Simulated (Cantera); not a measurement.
A freely propagating, adiabatic, planar premixed flame of 8.34 % C₂H₄, 19.3 % O₂, 72.4 % N₂, equivalence ratio 1.3, unburnt at 548 K and 5780 Torr; multicomponent transport, grid criteria slope 0.08 and curve 0.16, no radiation.

Computed with Cantera and GRI-Mech 3.0 (53 species, 325 reactions). GRI-Mech 3.0 was tuned for natural gas; its chemistry of ethylene as a main component is partial and can be far from experiment. Burning velocities carry a grid error of a few per cent, more on coarse grids.

Question: Predict: laminar burning velocity; thermal thickness; peak x(CH₃); peak x(CH₄).

Answer: 
```json
{
 "laminar_burning_velocity": "161 cm/s",
 "thermal_thickness": "0.0350 mm",
 "peak x(CH₃)": "0.00135",
 "peak x(CH₄)": "0.00250"
}
```
